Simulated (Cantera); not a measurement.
Input (Python, Cantera):

```python
import numpy as np
import cantera as ct

gas = ct.Solution("gri30.yaml")
gas.TPX = 475, 1100000, {'C2H6': 1, 'O2': 5.47, 'N2': 20.6, 'H2O': 2.8}
inlet = ct.Reservoir(gas, clone=True)
gas.equilibrate("HP")  # start burning
reactor = ct.IdealGasConstPressureReactor(gas, energy="on", clone=False)
exhaust = ct.Reservoir(gas, clone=True)
tau = [0.028, 0.016, 0.009, 0.0051, 0.0029, 0.0017, 0.00095, 0.00054, 0.00031, 0.00018, 0.0001, 5.8e-05][0]
for a, b in ((inlet, reactor), (reactor, exhaust)):
    ct.MassFlowController(a, b, mdot=lambda t: reactor.mass / tau)
net = ct.ReactorNet([reactor])
show = ['C2H6', 'O2', 'H2O', 'H2O2', 'CH2CO', 'C2H2', 'H2']

rows = []
print(f"{'tau/s':>10s}{'T/K':>9s}" + "".join(f"{s:>11s}" for s in show))
for tau in [0.028, 0.016, 0.009, 0.0051, 0.0029, 0.0017, 0.00095, 0.00054, 0.00031, 0.00018, 0.0001, 5.8e-05]:
    net.initial_time = 0.0
    net.advance(30 * tau)
    before = gas.X
    net.advance(40 * tau)
    drift = np.max(np.abs(gas.X - before) / (gas.X + 1e-9))
    rows.append([gas.T, *gas[show].X, drift])
    print(f"{tau:10.3e}{gas.T:9.1f}" + "".join(f"{x:11.3e}" for x in gas[show].X))
```

Output:

```
     tau/s      T/K       C2H6         O2        H2O       H2O2      CH2CO       C2H2         H2
 2.800e-02   1761.6  1.442e-06  6.491e-02  1.906e-01  2.309e-07  2.788e-06  6.878e-06  3.038e-05
 1.600e-02   1760.3  2.265e-06  6.497e-02  1.906e-01  2.842e-07  4.417e-06  9.710e-06  4.210e-05
 9.000e-03   1758.4  3.559e-06  6.506e-02  1.905e-01  3.593e-07  6.986e-06  1.341e-05  5.985e-05
 5.100e-03   1755.7  5.520e-06  6.519e-02  1.904e-01  4.587e-07  1.086e-05  1.796e-05  8.558e-05
 2.900e-03   1751.8  8.525e-06  6.541e-02  1.902e-01  5.888e-07  1.670e-05  2.351e-05  1.229e-04
 1.700e-03   1746.5  1.291e-05  6.572e-02  1.900e-01  7.487e-07  2.499e-05  2.983e-05  1.738e-04
 9.500e-04   1737.7  2.057e-05  6.626e-02  1.896e-01  9.772e-07  3.884e-05  3.813e-05  2.550e-04
 5.400e-04   1724.3  3.335e-05  6.714e-02  1.891e-01  1.280e-06  6.047e-05  4.811e-05  3.734e-04
 3.100e-04   1701.6  5.785e-05  6.872e-02  1.884e-01  1.734e-06  9.844e-05  6.120e-05  5.576e-04
 1.800e-04   1632.7  1.551e-04  7.379e-02  1.863e-01  3.376e-06  2.335e-04  8.830e-05  1.024e-03
 1.000e-04    475.0  3.348e-02  1.831e-01  9.374e-02 -1.216e-18 -3.584e-18 -6.227e-19 -9.951e-18
 5.800e-05    475.0  3.348e-02  1.831e-01  9.374e-02 -1.547e-21 -4.557e-21 -7.918e-22 -1.265e-20
```

Model: GRI-Mech 3.0 (53 species, 325 reactions), integrated in Cantera.
